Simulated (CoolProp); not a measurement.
A single-stage vapour-compression cycle with the fluid: evaporating at 317.15 K (dew point), condensing at 378.15 K (bubble point), superheat 10 K, subcooling 0 K, compressor efficiency 0.6, no pressure losses. The same conditions are run with several fluids, on thermodynamics alone (safety and materials aside).

Model: reference Helmholtz-energy equation of state of each fluid (R21: Platzer 1990; R1233zd(E): Akasaka 2022; R1234ze(Z): Akasaka 2019; R236FA: Pan 2012; n-perfluorohexane: Gao 2022; acetone: Lemmon 2006), in CoolProp. The equations of Platzer and Polt are older, rougher fits.

| fluid | cooling COP | pressure ratio | discharge temperature (K) | refrigerating effect (kJ/kg) | volumetric capacity (kJ/m³) |
|---|---|---|---|---|---|
| R21 | 2.42 | 4.42 | 436.3 | 156 | 2120 |
| R1233zd(E) | 2.18 | 4.74 | 397.7 | 109 | 1380 |
| R1234ze(Z) | 2.12 | 4.58 | 401.3 | 114 | 1740 |
| R236FA | 1.58 | 4.37 | 388.4 | 56.5 | 1770 |
| n-perfluorohexane | 1.33 | 6.34 | 378.1 | 27.8 | 229 |
| acetone | 2.58 | 6.42 | 431.7 | 389 | 567 |

The compression ends wet for: n-perfluorohexane.
